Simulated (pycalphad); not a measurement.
Source of the numbers: pycalphad with the COST 507 light-alloy database (1999); pressure 1 atm. These are 1990s assessments: newer ones move some temperatures and phases. Phase fractions are per mole of atoms. Kinetics are ignored, which matters at the lower temperatures.

Task: Give the equilibrium state of Ti-4.342Si (wt.%) at 720 K.

Result: HCP_A3, fraction 0.723, with 0.20 Si wt.%; SITI3, fraction 0.277, with 16.4 Si wt.%.

Task: Give the equilibrium state of Ti-4.342Si (wt.%) at 1560 K.

Result: BCC_A2, fraction 0.915, with 2.7 Si wt.%; SI3TI5, fraction 0.085, with 24.6 Si wt.%.

Database names, with the compositions (at.%) that they take in these runs: SI3TI5: Ti 64 Si 36; SITI3: Ti 75 Si 25. BCC_A2 is bcc; HCP_A3 is hcp.
